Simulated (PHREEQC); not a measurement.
3.4 g of hydrous ferric oxide (600 m²/g; 0.2 weak and 0.005 strong sites per Fe, Dzombak-Morel constants, diffuse double layer) in 1 kg of water with 0.1 mol/kgw of an inert sodium salt and 0.018 mol/kgw ZnSO4 and 0.016 mol/kgw BaCl2, at 25 °C; the pH is set by adding NaOH or the inert anion's acid. Oxygen is held at 0.21 atm. CO2 from the air is kept out. Nothing may precipitate in this run.

All values are PHREEQC results (ion-association model, wateq4f.dat), not measurements.

```json
[
 {"pH": "3", "S sorbed (%)": "17.4", "Zn sorbed (%)": "0.0", "Ba sorbed (%)": "0.0", "surface charge σ (C/m²)": "0.074"},
 {"pH": "3.5", "S sorbed (%)": "17.4", "Zn sorbed (%)": "0.0", "Ba sorbed (%)": "0.0", "surface charge σ (C/m²)": "0.074"},
 {"pH": "4", "S sorbed (%)": "17.3", "Zn sorbed (%)": "0.2", "Ba sorbed (%)": "0.1", "surface charge σ (C/m²)": "0.073"},
 {"pH": "4.5", "S sorbed (%)": "17.1", "Zn sorbed (%)": "0.8", "Ba sorbed (%)": "0.1", "surface charge σ (C/m²)": "0.072"},
 {"pH": "5", "S sorbed (%)": "16.3", "Zn sorbed (%)": "1.6", "Ba sorbed (%)": "0.0", "surface charge σ (C/m²)": "0.070"},
 {"pH": "5.5", "S sorbed (%)": "14.7", "Zn sorbed (%)": "5.9", "Ba sorbed (%)": "0.0", "surface charge σ (C/m²)": "0.067"},
 {"pH": "6", "S sorbed (%)": "12.3", "Zn sorbed (%)": "18.6", "Ba sorbed (%)": "0.0", "surface charge σ (C/m²)": "0.071"},
 {"pH": "6.5", "S sorbed (%)": "10.7", "Zn sorbed (%)": "28.0", "Ba sorbed (%)": "0.0", "surface charge σ (C/m²)": "0.084"},
 {"pH": "7", "S sorbed (%)": "9.9", "Zn sorbed (%)": "31.4", "Ba sorbed (%)": "0.0", "surface charge σ (C/m²)": "0.102"},
 {"pH": "7.5", "S sorbed (%)": "9.0", "Zn sorbed (%)": "32.9", "Ba sorbed (%)": "0.0", "surface charge σ (C/m²)": "0.122"},
 {"pH": "8", "S sorbed (%)": "7.7", "Zn sorbed (%)": "33.8", "Ba sorbed (%)": "0.0", "surface charge σ (C/m²)": "0.143"},
 {"pH": "8.5", "S sorbed (%)": "6.2", "Zn sorbed (%)": "33.9", "Ba sorbed (%)": "0.0", "surface charge σ (C/m²)": "0.156"},
 {"pH": "9", "S sorbed (%)": "4.1", "Zn sorbed (%)": "32.2", "Ba sorbed (%)": "0.0", "surface charge σ (C/m²)": "0.144"}
]
```

Along this series the solution becomes supersaturated in solids that the run did not let form, among them Barite, Zincite(c), Zn4(OH)6SO4, Zn5(OH)8Cl2. Species that the database lacks are ignored. The oxide is taken as insoluble; below pH 4 it would dissolve.
